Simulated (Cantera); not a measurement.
Cantera run, input and output.

```python
import numpy as np
import cantera as ct

gas = ct.Solution("gri30.yaml")


def delay(T, t_max=10):
    gas.TPX = T, 101325, {'C2H4': 1, 'O2': 1.88, 'N2': 7.05}
    reactor = ct.IdealGasConstPressureReactor(gas, clone=False)
    net = ct.ReactorNet([reactor])
    net.rtol, net.atol = 1e-8, 1e-16
    while net.time < t_max:
        t_old, T_old = net.time, reactor.T
        net.step()
        if reactor.T > T + 400:  # ignition: a rise of 400 K
            return t_old + (T + 400 - T_old) / (reactor.T - T_old) * (net.time - t_old)
    return np.nan


taus = []
for T in [1250, 1325, 1400, 1475, 1550, 1625, 1700, 1775]:
    taus.append(delay(T))
    print(f"T0 = {T:6g} K   tau = {taus[-1]:.4e} s")
```

Result:

```
T0 =   1250 K   tau = 1.9371e-04 s
T0 =   1325 K   tau = 8.0305e-05 s
T0 =   1400 K   tau = 4.6745e-05 s
T0 =   1475 K   tau = 3.1439e-05 s
T0 =   1550 K   tau = 2.2897e-05 s
T0 =   1625 K   tau = 1.7549e-05 s
T0 =   1700 K   tau = 1.3935e-05 s
T0 =   1775 K   tau = 1.1355e-05 s
```

Model: GRI-Mech 3.0 (53 species, 325 reactions), integrated in Cantera. GRI-Mech 3.0 was tuned for natural gas; its chemistry of ethylene as a main component is partial and can be far from experiment. Where the delays flatten at high temperature, the 400 K rule measures the pace of heat release, not the induction time.
